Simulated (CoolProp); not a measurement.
Vapour pressure (bar) of CF3OCH3 (HFE-143m): the reference equation beside estimates from Tc = 377.9 K, pc = 36.45 bar, ω = 0.289. Clausius-Clapeyron is anchored at 310.9 K with a constant enthalpy of vaporisation of 16.61 kJ/mol.

The numbers come from the reference Helmholtz-energy equation of state, Akasaka 2012 in CoolProp.

```csv
T (K),reference,Clausius-Clapeyron,Redlich-Kwong,Soave-Redlich-Kwong,Peng-Robinson
297.4,5.618,6.128,7.965,5.686,5.616
304.1,6.810,7.105,9.342,6.903,6.813
310.9,8.203,8.203,10.90,8.327,8.215
317.7,9.800,9.413,12.62,9.960,9.826
324.4,11.59,10.72,14.50,11.79,11.63
331.2,13.64,12.16,16.58,13.89,13.71
338,15.96,13.73,18.85,16.25,16.06
344.7,18.52,15.41,21.29,18.85,18.65
351.5,21.42,17.23,23.97,21.79,21.60
```

Absolute difference from the reference over all 9 rows, mean and median: Clausius-Clapeyron 9.6 and 9.1 %, Redlich-Kwong 25.8 and 25.1 %, Soave-Redlich-Kwong 1.6 and 1.7 %, Peng-Robinson 0.4 and 0.3 %.
